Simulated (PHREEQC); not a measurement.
PHREEQC input (ion-association model, phreeqc.dat):

```
SOLUTION 1
  temp 25
  units mol/kgw
  pH 7 charge
  Cl 0.0473
  Fe(3) 0.0041
  S(6) 0.032
  Mg 0.032
  C(4) 0.0018
  Na 0.0368
END
```

Output (species under 1e-08 mol/kgw left out):

```
Initial solution 1.

-----------------------------Solution composition------------------------------

	Elements           Molality       Moles

	C(4)              1.800e-03   1.800e-03
	Cl                4.730e-02   4.730e-02
	Fe(3)             4.100e-03   4.100e-03
	Mg                3.200e-02   3.200e-02
	Na                3.680e-02   3.680e-02
	S(6)              3.200e-02   3.200e-02

----------------------------Description of solution----------------------------

                                       pH  =   3.424      Charge balance
                                       pe  =   4.000
    Specific Conductance (µS/cm,  25°C)  = 7958
                        Density (g/cm³)  =   1.00293
                               Volume (L)  =   1.00379
                        Activity of water  =   0.998
                 Ionic strength (mol/kgw)  =   1.260e-01
                       Mass of water (kg)  =   1.000e+00
                 Total alkalinity (eq/kg)  =  -6.400e-03
                       Total CO2 (mol/kg)  =   1.800e-03
                       Temperature (°C)  =  25.00
                  Electrical balance (eq)  =  -1.665e-16
 Percent error, 100*(Cat-|An|)/(Cat+|An|)  =  -0.00
                               Iterations  =  11
                                  Total H  = 1.110157e+02
                                  Total O  = 5.564037e+01

----------------------------Distribution of species----------------------------

                                               Log       Log       Log    mole V
   Species          Molality    Activity  Molality  Activity     Gamma  cm³/mol

   H+              4.617e-04   3.767e-04    -3.336    -3.424    -0.088      0.00
   H2O             5.551e+01   9.976e-01     1.744    -0.001     0.000     18.07
C(4)          1.800e-03
   CO2             1.797e-03   1.850e-03    -2.746    -2.733     0.013     34.43
   HCO3-           2.814e-06   2.179e-06    -5.551    -5.662    -0.111     25.28
   MgHCO3+         2.723e-07   2.049e-07    -6.565    -6.688    -0.123      5.68
   (CO2)2          6.100e-08   6.280e-08    -7.215    -7.202     0.013     68.87
   NaHCO3          3.282e-08   3.379e-08    -7.484    -7.471     0.013      1.80
Cl            4.730e-02
   Cl-             4.723e-02   3.541e-02    -1.326    -1.451    -0.125     18.37
   FeCl+2          5.842e-05   2.037e-05    -4.233    -4.691    -0.458     (0)
   FeCl2+          4.194e-06   3.223e-06    -5.377    -5.492    -0.114     (0)
   FeCl3           1.109e-08   1.141e-08    -7.955    -7.943     0.013     (0)
Fe(3)         4.100e-03
   FeSO4+          1.641e-03   1.261e-03    -2.785    -2.899    -0.114     (0)
   FeOH+2          9.340e-04   3.257e-04    -3.030    -3.487    -0.458     (0)
   Fe(OH)2+        3.689e-04   2.856e-04    -3.433    -3.544    -0.111     (0)
   Fe(SO4)2-       2.166e-04   1.665e-04    -3.664    -3.779    -0.114     (0)
   Fe2(OH)2+4      1.928e-04   2.855e-06    -3.715    -5.544    -1.829     (0)
   Fe3(OH)4+5      1.230e-04   1.704e-07    -3.910    -6.769    -2.859     (0)
   Fe+3            1.188e-04   1.905e-05    -3.925    -4.720    -0.795     (0)
   FeCl+2          5.842e-05   2.037e-05    -4.233    -4.691    -0.458     (0)
   FeCl2+          4.194e-06   3.223e-06    -5.377    -5.492    -0.114     (0)
   FeHSO4+2        3.646e-06   1.272e-06    -5.438    -5.896    -0.457     (0)
   Fe(OH)3         9.466e-08   9.744e-08    -7.024    -7.011     0.013     (0)
   FeCl3           1.109e-08   1.141e-08    -7.955    -7.943     0.013     (0)
Mg            3.200e-02
   Mg+2            2.095e-02   8.038e-03    -1.679    -2.095    -0.416    -21.07
   MgSO4           1.105e-02   1.137e-02    -1.957    -1.944     0.013      5.84
   MgHCO3+         2.723e-07   2.049e-07    -6.565    -6.688    -0.123      5.68
Na            3.680e-02
   Na+             3.572e-02   2.758e-02    -1.447    -1.559    -0.112     -1.04
   NaSO4-          1.077e-03   8.343e-04    -2.968    -3.079    -0.111     16.68
   NaHCO3          3.282e-08   3.379e-08    -7.484    -7.471     0.013      1.80
S(6)          3.200e-02
   SO4-2           1.751e-02   6.036e-03    -1.757    -2.219    -0.463     15.73
   MgSO4           1.105e-02   1.137e-02    -1.957    -1.944     0.013      5.84
   FeSO4+          1.641e-03   1.261e-03    -2.785    -2.899    -0.114     (0)
   NaSO4-          1.077e-03   8.343e-04    -2.968    -3.079    -0.111     16.68
   HSO4-           2.876e-04   2.211e-04    -3.541    -3.655    -0.114     40.57
   Fe(SO4)2-       2.166e-04   1.665e-04    -3.664    -3.779    -0.114     (0)
   FeHSO4+2        3.646e-06   1.272e-06    -5.438    -5.896    -0.457     (0)

------------------------------Saturation indices-------------------------------

  Phase               SI** log IAP   log K(298 K,   1 atm)

  CO2(g)           -1.26     -2.73   -1.47  CO2
  Fe(OH)3(a)        0.66      5.55    4.89  Fe(OH)3
  Goethite          6.55      5.55   -1.00  FeOOH
  H2(g)           -14.90    -18.00   -3.10  H2
  H2O(g)           -1.50     -0.00    1.50  H2O
  Halite           -4.58     -3.01    1.57  NaCl
  Hematite         15.11     11.10   -4.01  Fe2O3
  O2(g)           -53.49    -56.39   -2.89  O2

**For a gas, SI = log10(fugacity). Fugacity = pressure * phi / 1 atm.
  For ideal gases, phi = 1.
```

No solid was allowed to form. The solution is supersaturated, for example in Fe(OH)3(a), Hematite (slow to form), so a real one may precipitate; this is no full list. Rows of some solids may be left out of the saturation table. The pe isn't typed and stays at its default of 4, so the indices of metals, sulfur and redox gases mean little. The printed conductance leaves out ions that have no diffusion coefficient in the database.
